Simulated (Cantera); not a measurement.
A Cantera script and what it prints.

```python
import numpy as np
import cantera as ct

gas_names = [...]  # 109 gases of nasa_gas.yaml made of C, Cl, H, Si
cond_names = """
    C(gr) C6H6(L) C7H8(L) C8H18(L),n-octa Si(cr) Si(L) SiC(b)
""".split()


# ... load() reads the species with a 1 bar reference pressure and builds the phases ...
atoms = {
    'CH3Cl': {'C': 1, 'H': 3, 'CL': 1},
    'Si': {'Si': 1},
}
top_T = {'C(gr)': 4500, 'SiC(b)': 3050}  # K; cautious upper limits of use, not melting points


# ... equilibrate(T, P, feed) seeds the gas with the atoms and calls Mixture.equilibrate('TP', solver="gibbs", rtol=1e-10, max_steps=50000) ...
results = []
P = 1333.22  # Pa
for T in [1873, 1973, 2073, 2173, 2273, 2373, 2473, 2573, 2673, 2773, 2873, 2973]:
    for m in [0.069, 0.1, 0.15, 0.22, 0.32, 0.47, 0.69, 1]:
        feed = {'CH3Cl': 1, 'Si': m}  # mol
        mix = equilibrate(T, P, feed)
        results.append((T, P, feed, dict(zip(mix.species_names, mix.species_moles))))

for T, P, feed, n in results:
    print(f"{T:7g} {feed['Si']:10.4g}  " + (" + ".join(c for c in cond_names if n.get(c, 0) > 1e-12) or "gas only"))
```

It prints:

```
   1873      0.069  C(gr) + SiC(b)
   1873        0.1  C(gr) + SiC(b)
   1873       0.15  C(gr) + SiC(b)
   1873       0.22  C(gr) + SiC(b)
   1873       0.32  C(gr) + SiC(b)
   1873       0.47  C(gr) + SiC(b)
   1873       0.69  C(gr) + SiC(b)
   1873          1  C(gr) + SiC(b)
   1973      0.069  C(gr)
   1973        0.1  C(gr) + SiC(b)
   1973       0.15  C(gr) + SiC(b)
   1973       0.22  C(gr) + SiC(b)
   1973       0.32  C(gr) + SiC(b)
   1973       0.47  C(gr) + SiC(b)
   1973       0.69  C(gr) + SiC(b)
   1973          1  C(gr) + SiC(b)
   2073      0.069  C(gr)
   2073        0.1  C(gr) + SiC(b)
   2073       0.15  C(gr) + SiC(b)
   2073       0.22  C(gr) + SiC(b)
   2073       0.32  C(gr) + SiC(b)
   2073       0.47  C(gr) + SiC(b)
   2073       0.69  C(gr) + SiC(b)
   2073          1  C(gr) + SiC(b)
   2173      0.069  C(gr)
   2173        0.1  C(gr)
   2173       0.15  C(gr) + SiC(b)
   2173       0.22  C(gr) + SiC(b)
   2173       0.32  C(gr) + SiC(b)
   2173       0.47  C(gr) + SiC(b)
   2173       0.69  C(gr) + SiC(b)
   2173          1  C(gr) + SiC(b)
   2273      0.069  C(gr)
   2273        0.1  C(gr)
   2273       0.15  C(gr) + SiC(b)
   2273       0.22  C(gr) + SiC(b)
   2273       0.32  C(gr) + SiC(b)
   2273       0.47  C(gr) + SiC(b)
   2273       0.69  C(gr) + SiC(b)
   2273          1  C(gr) + SiC(b)
   2373      0.069  C(gr)
   2373        0.1  C(gr)
   2373       0.15  C(gr)
   2373       0.22  C(gr) + SiC(b)
   2373       0.32  C(gr) + SiC(b)
   2373       0.47  C(gr) + SiC(b)
   2373       0.69  C(gr) + SiC(b)
   2373          1  C(gr) + SiC(b)
   2473      0.069  C(gr)
   2473        0.1  C(gr)
   2473       0.15  C(gr)
   2473       0.22  C(gr)
   2473       0.32  C(gr)
   2473       0.47  C(gr) + SiC(b)
   2473       0.69  C(gr) + SiC(b)
   2473          1  C(gr) + SiC(b)
   2573      0.069  C(gr)
   2573        0.1  C(gr)
   2573       0.15  C(gr)
   2573       0.22  C(gr)
   2573       0.32  C(gr)
   2573       0.47  C(gr)
   2573       0.69  C(gr)
   2573          1  C(gr)
   2673      0.069  C(gr)
   2673        0.1  C(gr)
   2673       0.15  C(gr)
   2673       0.22  C(gr)
   2673       0.32  C(gr)
   2673       0.47  C(gr)
   2673       0.69  C(gr)
   2673          1  C(gr)
   2773      0.069  C(gr)
   2773        0.1  C(gr)
   2773       0.15  C(gr)
   2773       0.22  C(gr)
   2773       0.32  C(gr)
   2773       0.47  C(gr)
   2773       0.69  C(gr)
   2773          1  C(gr)
   2873      0.069  C(gr)
   2873        0.1  C(gr)
   2873       0.15  C(gr)
   2873       0.22  C(gr)
   2873       0.32  C(gr)
   2873       0.47  C(gr)
   2873       0.69  C(gr)
   2873          1  C(gr)
   2973      0.069  C(gr)
   2973        0.1  C(gr)
   2973       0.15  C(gr)
   2973       0.22  C(gr)
   2973       0.32  C(gr)
   2973       0.47  C(gr)
   2973       0.69  C(gr)
   2973          1  gas only
```

Cantera equilibrium calculation (NASA polynomials, part measured and part estimated; ideal gas, pure solids and liquids). The tables' values for SiCl3 are old estimates.
